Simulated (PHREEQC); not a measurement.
Part of a PHREEQC output (ion-association model, phreeqc.dat) (species under 1e-09 mol/kgw left out):

```
Initial solution 1.

-----------------------------Solution composition------------------------------

	Elements           Molality       Moles

	B                 1.800e-04   1.800e-04
	Cl                2.000e-03   2.000e-03
	F                 3.400e-03   3.400e-03
	Si                3.000e-04   3.000e-04

----------------------------Description of solution----------------------------

                                       pH  =   2.629      Charge balance
                                       pe  =   4.000
    Specific Conductance (µS/cm,  59°C)  = 1887
                        Density (g/cm³)  =   0.98379
                               Volume (L)  =   1.01666
                        Activity of water  =   1.000
                 Ionic strength (mol/kgw)  =   2.487e-03
                       Mass of water (kg)  =   1.000e+00
                 Total alkalinity (eq/kg)  =  -5.400e-03
                       Temperature (°C)  =  59.00
                  Electrical balance (eq)  =   3.611e-14
 Percent error, 100*(Cat-|An|)/(Cat+|An|)  =   0.00
                               Iterations  =  11
                                  Total H  = 1.110194e+02
                                  Total O  = 5.550789e+01

----------------------------Distribution of species----------------------------

                                               Log       Log       Log    mole V
   Species          Molality    Activity  Molality  Activity     Gamma  cm³/mol

   H+              2.482e-03   2.350e-03    -2.605    -2.629    -0.024      0.00
   H2O             5.551e+01   9.999e-01     1.744    -0.000     0.000     18.31
B             1.800e-04
   H3BO3           1.634e-04   1.635e-04    -3.787    -3.786     0.000     41.04
   BF4-            9.900e-06   9.336e-06    -5.004    -5.030    -0.025     (0)
   BF2(OH)2-       4.096e-06   3.863e-06    -5.388    -5.413    -0.025     (0)
   BF3OH-          2.550e-06   2.404e-06    -5.594    -5.619    -0.025     (0)
   BF(OH)3-        4.011e-08   3.782e-08    -7.397    -7.422    -0.025     (0)
Cl            2.000e-03
   Cl-             2.000e-03   1.886e-03    -2.699    -2.725    -0.026     18.10
F             3.400e-03
   HF              2.850e-03   2.852e-03    -2.545    -2.545     0.000     13.54
   F-              4.478e-04   4.221e-04    -3.349    -3.375    -0.026     -1.74
   BF4-            9.900e-06   9.336e-06    -5.004    -5.030    -0.025     (0)
   SiF6-2          5.838e-06   4.634e-06    -5.234    -5.334    -0.100     43.02
   HF2-            5.608e-06   5.288e-06    -5.251    -5.277    -0.025     22.63
   BF2(OH)2-       4.096e-06   3.863e-06    -5.388    -5.413    -0.025     (0)
   BF3OH-          2.550e-06   2.404e-06    -5.594    -5.619    -0.025     (0)
   BF(OH)3-        4.011e-08   3.782e-08    -7.397    -7.422    -0.025     (0)
Si            3.000e-04
   H4SiO4          2.942e-04   2.943e-04    -3.531    -3.531     0.000     50.11
   SiF6-2          5.838e-06   4.634e-06    -5.234    -5.334    -0.100     43.02

------------------------------Saturation indices-------------------------------

  Phase               SI** log IAP   log K(332 K,   1 atm)

  Chalcedony       -0.33     -3.53   -3.20  SiO2
  H2(g)           -13.40    -16.54   -3.14  H2
  H2O(g)           -0.73     -0.00    0.73  H2O
  O2(g)           -46.39    -49.45   -3.06  O2
  Quartz           -0.00     -3.53   -3.53  SiO2
  SiO2(a)          -1.07     -3.53   -2.46  SiO2

**For a gas, SI = log10(fugacity). Fugacity = pressure * phi / 1 atm.
  For ideal gases, phi = 1.
```

Task: What share of the F does its main species hold, and what mean charge does dissolved F carry?

Result: HF holds 84 % of the F; over all its species the charge per F is -0.14.

This is a speciation only: nothing precipitates in the calculation. Complexes and solids missing from the database can't appear. At this temperature some constants are extrapolated from 25 °C, and those without enthalpy data are left unchanged. SiF6-2 is the database's only silicon fluoride. Real BF4- forms and hydrolyses slowly; the run takes it at equilibrium. Rows of some solids may be left out of the saturation table. The pe isn't typed and stays at its default of 4, so the indices of metals, sulfur and redox gases mean little. Solids whose constants lack an enthalpy keep their 25 °C log K in the table.
